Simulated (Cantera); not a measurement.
A Cantera script and what it prints.

```python
import numpy as np
import cantera as ct

gas_names = """
    N HCL H
""".split()
cond_names = """
    NH4CL(a) NH4CL(b)
""".split()


def load(file, names, dense=False):
    # The tables refer to 1 bar. Condensed volumes are neglected.
    table = {s.name: s for s in ct.Species.list_from_file(file)}
    out = []
    for n in names:
        d = dict(table[n].input_data)
        d["thermo"] = dict(d["thermo"], **{"reference-pressure": 1e5})
        if dense:
            d["equation-of-state"] = {"model": "constant-volume", "density": "1e6 g/cm^3"}
        out.append(ct.Species.from_dict(d))
    return out


species = {s.name: s for s in load("nasa_gas.yaml", gas_names) + load("nasa_condensed.yaml", cond_names)}
# Each term lists the table entries of one substance; the one whose range holds T is used.
reactions = {
    'NH4Cl = N(g) + HCl(g) + 3 H(g)':
        [(-1, ['NH4CL(a)', 'NH4CL(b)']), (1, ['N']), (1, ['HCL']), (3, ['H'])],
}


def pick(names, T):
    return next(species[n] for n in names if species[n].thermo.min_temp <= T <= species[n].thermo.max_temp)


results = []
for label, terms in reactions.items():
    print(label)
    print("     T/K   dH/kJ  dS/(J/K)   dG/kJ   log10 K")
    for T in [575, 600, 625, 650, 675]:
        used = [(nu, pick(names, T)) for nu, names in terms]
        dH = sum(nu * s.thermo.h(T) for nu, s in used) / 1e6
        dS = sum(nu * s.thermo.s(T) for nu, s in used) / 1e3
        dG = dH - T * dS / 1e3
        logK = -dG * 1e6 / (ct.gas_constant * T * np.log(10))
        results.append((label, T, dH, dS, dG, logK, [s.name for _, s in used]))
        print(f"{T:8g} {dH:8.1f} {dS:8.1f} {dG:8.1f} {logK:8.2f}")
```

Result:

```
NH4Cl = N(g) + HCl(g) + 3 H(g)
     T/K   dH/kJ  dS/(J/K)   dG/kJ   log10 K
     575   1349.4    591.3   1009.4   -91.69
     600   1349.7    591.8    994.6   -86.59
     625   1349.9    592.2    979.8   -81.88
     650   1350.1    592.5    965.0   -77.55
     675   1350.2    592.7    950.2   -73.53
```

Cantera with NASA thermochemical tables; ideal gases at 1 bar, condensed phases pure. Condensed species are held in their standard states even where they would react or evaporate.
